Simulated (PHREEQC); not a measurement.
Part of a PHREEQC output (ion-association model, phreeqc.dat) (species under 1e-09 mol/kgw left out):

```
Initial solution 1.

-----------------------------Solution composition------------------------------

	Elements           Molality       Moles

	Cl                1.620e-02   1.620e-02
	Mg                1.100e-02   1.100e-02
	Na                1.800e-01   1.800e-01
	S(6)              1.010e-01   1.010e-01
	Sr                8.100e-03   8.100e-03

----------------------------Description of solution----------------------------

                                       pH  =   7.122      Charge balance
                                       pe  =   4.000
    Specific Conductance (µS/cm,  25°C)  = 15103
                        Density (g/cm³)  =   1.01073
                               Volume (L)  =   1.00461
                        Activity of water  =   0.995
                 Ionic strength (mol/kgw)  =   2.635e-01
                       Mass of water (kg)  =   1.000e+00
                 Total alkalinity (eq/kg)  =  -5.108e-17
                       Temperature (°C)  =  25.00
                  Electrical balance (eq)  =   7.252e-14
 Percent error, 100*(Cat-|An|)/(Cat+|An|)  =   0.00
                               Iterations  =   7
                                  Total H  = 1.110124e+02
                                  Total O  = 5.591022e+01

----------------------------Distribution of species----------------------------

                                               Log       Log       Log    mole V
   Species          Molality    Activity  Molality  Activity     Gamma  cm³/mol

   OH-             1.950e-07   1.335e-07    -6.710    -6.875    -0.165     -3.37
   H+              9.588e-08   7.546e-08    -7.018    -7.122    -0.104      0.00
   H2O             5.551e+01   9.951e-01     1.744    -0.002     0.000     18.07
Cl            1.620e-02
   Cl-             1.620e-02   1.126e-02    -1.790    -1.948    -0.158     18.52
Mg            1.100e-02
   MgSO4           6.408e-03   6.808e-03    -2.193    -2.167     0.026      5.84
   Mg+2            4.592e-03   1.484e-03    -2.338    -2.829    -0.491    -20.82
   MgOH+           9.471e-08   7.104e-08    -7.024    -7.148    -0.125     (0)
Na            1.800e-01
   Na+             1.638e-01   1.205e-01    -0.786    -0.919    -0.133     -0.85
   NaSO4-          1.620e-02   1.182e-02    -1.790    -1.928    -0.137     18.19
S(6)          1.010e-01
   SO4-2           7.419e-02   1.957e-02    -1.130    -1.708    -0.579     16.33
   NaSO4-          1.620e-02   1.182e-02    -1.790    -1.928    -0.137     18.19
   MgSO4           6.408e-03   6.808e-03    -2.193    -2.167     0.026      5.84
   SrSO4           4.200e-03   4.463e-03    -2.377    -2.350     0.026     24.24
   HSO4-           1.949e-07   1.436e-07    -6.710    -6.843    -0.133     40.71
Sr            8.100e-03
   SrSO4           4.200e-03   4.463e-03    -2.377    -2.350     0.026     24.24
   Sr+2            3.900e-03   1.169e-03    -2.409    -2.932    -0.523    -16.86
   SrOH+           1.097e-09   7.908e-10    -8.960    -9.102    -0.142     (0)

------------------------------Saturation indices-------------------------------

  Phase               SI** log IAP   log K(298 K,   1 atm)

  Celestite         2.02     -4.64   -6.66  SrSO4
  H2(g)           -22.29    -25.39   -3.10  H2
  H2O(g)           -1.50     -0.00    1.50  H2O
  Halite           -4.44     -2.87    1.57  NaCl
  O2(g)           -38.70    -41.60   -2.89  O2

**For a gas, SI = log10(fugacity). Fugacity = pressure * phi / 1 atm.
  For ideal gases, phi = 1.
```

Q: What share of the Na does its main species hold, and what mean charge does dissolved Na carry?

A: Na+ holds 91 % of the Na; over all its species the charge per Na is 0.82.

This is a speciation only: nothing precipitates in the calculation. Saturation is exceeded, for instance for Celestite; the values hold only as long as no solid forms. Species that the database lacks are ignored. Rows of some solids may be left out of the saturation table. The pe isn't typed and stays at its default of 4, so the indices of metals, sulfur and redox gases mean little.
